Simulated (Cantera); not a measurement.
Cantera run:

```python
import numpy as np
import cantera as ct

gas_names = """
    O TiO
""".split()
cond_names = """
    TiO(a) TiO(b) TiO(L) Ti3O5(a) Ti3O5(b) Ti3O5(L) Ti2O3(a) Ti2O3(b) Ti2O3(L) Ti(a) Ti(b) Ti(L)
    TiO2(ru) TiO2(L)
""".split()


# ... load() reads the species with a 1 bar reference pressure and builds the phases ...
species = {s.name: s for s in load("nasa_gas.yaml", gas_names) + load("nasa_condensed.yaml", cond_names)}
# Each term lists the table entries of one substance; the one whose range holds T is used.
reactions = {
    '2 O(g) + 3 TiO = Ti3O5':
        [(-2, ['O']), (-3, ['TiO(a)', 'TiO(b)', 'TiO(L)']), (1, ['Ti3O5(a)', 'Ti3O5(b)', 'Ti3O5(L)'])],
    'Ti2O3 = 2 TiO + O(g)':
        [(-1, ['Ti2O3(a)', 'Ti2O3(b)', 'Ti2O3(L)']), (2, ['TiO(a)', 'TiO(b)', 'TiO(L)']), (1, ['O'])],
    'Ti + TiO2 = 2 TiO(g)':
        [(-1, ['Ti(a)', 'Ti(b)', 'Ti(L)']), (-1, ['TiO2(ru)', 'TiO2(L)']), (2, ['TiO'])],
}


def pick(names, T):
    return next(species[n] for n in names if species[n].thermo.min_temp <= T <= species[n].thermo.max_temp)


results = []
for label, terms in reactions.items():
    print(label)
    print("     T/K   dH/kJ  dS/(J/K)   dG/kJ   log10 K")
    for T in [300, 1650, 1675, 1700, 1725, 1750, 1775, 1800, 1825, 1850, 1875]:
        used = [(nu, pick(names, T)) for nu, names in terms]
        dH = sum(nu * s.thermo.h(T) for nu, s in used) / 1e6
        dS = sum(nu * s.thermo.s(T) for nu, s in used) / 1e3
        dG = dH - T * dS / 1e3
        logK = -dG * 1e6 / (ct.gas_constant * T * np.log(10))
        results.append((label, T, dH, dS, dG, logK, [s.name for _, s in used]))
        print(f"{T:8g} {dH:8.1f} {dS:8.1f} {dG:8.1f} {logK:8.2f}")
```

It prints:

```
2 O(g) + 3 TiO = Ti3O5
     T/K   dH/kJ  dS/(J/K)   dG/kJ   log10 K
     300  -1329.6   -297.2  -1240.4   215.97
    1650  -1339.8   -288.0   -864.7    27.37
    1675  -1340.2   -288.1   -857.5    26.74
    1700  -1340.5   -288.3   -850.3    26.13
    1725  -1340.8   -288.5   -843.1    25.53
    1750  -1341.1   -288.7   -835.9    24.95
    1775  -1341.4   -288.9   -828.7    24.39
    1800  -1341.8   -289.1   -821.4    23.84
    1825  -1342.1   -289.3   -814.2    23.30
    1850  -1342.4   -289.4   -807.0    22.78
    1875  -1342.8   -289.6   -799.7    22.28
Ti2O3 = 2 TiO + O(g)
     T/K   dH/kJ  dS/(J/K)   dG/kJ   log10 K
     300    684.7    153.1    638.7  -111.21
    1650    685.9    146.8    443.7   -14.04
    1675    686.2    147.0    440.0   -13.72
    1700    686.5    147.2    436.3   -13.41
    1725    686.8    147.4    432.6   -13.10
    1750    687.2    147.6    428.9   -12.80
    1775    687.5    147.8    425.3   -12.51
    1800    687.9    148.0    421.6   -12.23
    1825    688.3    148.2    417.9   -11.96
    1850    688.7    148.4    414.1   -11.69
    1875    689.2    148.7    410.4   -11.43
Ti + TiO2 = 2 TiO(g)
     T/K   dH/kJ  dS/(J/K)   dG/kJ   log10 K
     300   1053.5    385.8    937.8  -163.28
    1650   1009.8    336.2    455.1   -14.41
    1675   1008.9    335.6    446.7   -13.93
    1700   1008.0    335.1    438.4   -13.47
    1725   1007.0    334.5    430.0   -13.02
    1750   1006.1    334.0    421.6   -12.58
    1775   1005.1    333.4    413.3   -12.16
    1800   1004.2    332.9    405.0   -11.75
    1825   1003.2    332.3    396.6   -11.35
    1850   1002.2    331.8    388.3   -10.96
    1875   1001.2    331.3    380.1   -10.59
```

Cantera with NASA thermochemical tables; ideal gases at 1 bar, condensed phases pure. TiO: taken at fixed stoichiometry. Condensed species are held in their standard states even where they would react or evaporate.
